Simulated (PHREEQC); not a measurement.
Part of a PHREEQC output (ion-association model, phreeqc.dat) (species under 1e-09 mol/kgw left out):

```
Initial solution 1.

-----------------------------Solution composition------------------------------

	Elements           Molality       Moles

	P                 1.400e-03   1.400e-03

----------------------------Description of solution----------------------------

                                       pH  =   2.936      Charge balance
                                       pe  =   4.000
    Specific Conductance (µS/cm,  25°C)  = 446
                        Density (g/cm³)  =   0.99713
                               Volume (L)  =   1.00302
                        Activity of water  =   1.000
                 Ionic strength (mol/kgw)  =   1.203e-03
                       Mass of water (kg)  =   1.000e+00
                 Total alkalinity (eq/kg)  =  -1.400e-03
                       Temperature (°C)  =  25.00
                  Electrical balance (eq)  =  -7.950e-18
 Percent error, 100*(Cat-|An|)/(Cat+|An|)  =  -0.00
                               Iterations  =   8
                                  Total H  = 1.110166e+02
                                  Total O  = 5.551182e+01

----------------------------Distribution of species----------------------------

                                               Log       Log       Log    mole V
   Species          Molality    Activity  Molality  Activity     Gamma  cm³/mol

   H+              1.203e-03   1.159e-03    -2.920    -2.936    -0.016      0.00
   H2O             5.551e+01   1.000e+00     1.744    -0.000     0.000     18.07
P             1.400e-03
   H2PO4-          1.203e-03   1.157e-03    -2.920    -2.937    -0.017     33.21
   H3PO4           1.974e-04   1.975e-04    -3.705    -3.704     0.000     47.41
   HPO4-2          7.232e-08   6.199e-08    -7.141    -7.208    -0.067      6.72

------------------------------Saturation indices-------------------------------

  Phase               SI** log IAP   log K(298 K,   1 atm)

  H2(g)           -13.92    -17.02   -3.10  H2
  H2O(g)           -1.50     -0.00    1.50  H2O
  O2(g)           -55.44    -58.34   -2.89  O2

**For a gas, SI = log10(fugacity). Fugacity = pressure * phi / 1 atm.
  For ideal gases, phi = 1.
```

What share of the P does its main species hold, and what mean charge does dissolved P carry?

H2PO4- holds 86 % of the P; over all its species the charge per P is -0.86.

No solid was allowed to form. Complexes and solids missing from the database can't appear. Rows of some solids may be left out of the saturation table. The pe isn't typed and stays at its default of 4, so the indices of metals, sulfur and redox gases mean little.
